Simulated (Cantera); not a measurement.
A Cantera script and what it prints.

```python
import numpy as np
import cantera as ct

gas_names = """
    OH Hg H2
""".split()
cond_names = """
    HgO(s)
""".split()


# ... load() reads the species with a 1 bar reference pressure and builds the phases ...
species = {s.name: s for s in load("nasa_gas.yaml", gas_names) + load("nasa_condensed.yaml", cond_names)}
# Each term lists the table entries of one substance; the one whose range holds T is used.
reactions = {
    '2 OH(g) + 2 Hg(g) = H2(g) + 2 HgO':
        [(-2, ['OH']), (-2, ['Hg']), (1, ['H2']), (2, ['HgO(s)'])],
}


def pick(names, T):
    return next(species[n] for n in names if species[n].thermo.min_temp <= T <= species[n].thermo.max_temp)


results = []
for label, terms in reactions.items():
    print(label)
    print("     T/K   dH/kJ  dS/(J/K)   dG/kJ   log10 K")
    for T in [400, 500, 600, 700, 800, 900]:
        used = [(nu, pick(names, T)) for nu, names in terms]
        dH = sum(nu * s.thermo.h(T) for nu, s in used) / 1e6
        dS = sum(nu * s.thermo.s(T) for nu, s in used) / 1e3
        dG = dH - T * dS / 1e3
        logK = -dG * 1e6 / (ct.gas_constant * T * np.log(10))
        results.append((label, T, dH, dS, dG, logK, [s.name for _, s in used]))
        print(f"{T:8g} {dH:8.1f} {dS:8.1f} {dG:8.1f} {logK:8.2f}")
```

Result:

```
2 OH(g) + 2 Hg(g) = H2(g) + 2 HgO
     T/K   dH/kJ  dS/(J/K)   dG/kJ   log10 K
     400   -380.9   -440.2   -204.9    26.75
     500   -378.1   -433.8   -161.2    16.83
     600   -374.6   -427.5   -118.1    10.28
     700   -370.7   -421.5    -75.6     5.64
     800   -366.5   -415.9    -33.8     2.20
     900   -362.1   -410.7      7.6    -0.44
```

Standard-state values (1 bar) from the NASA 1993 polynomials, evaluated with Cantera. Condensed species are held in their standard states even where they would react or evaporate.
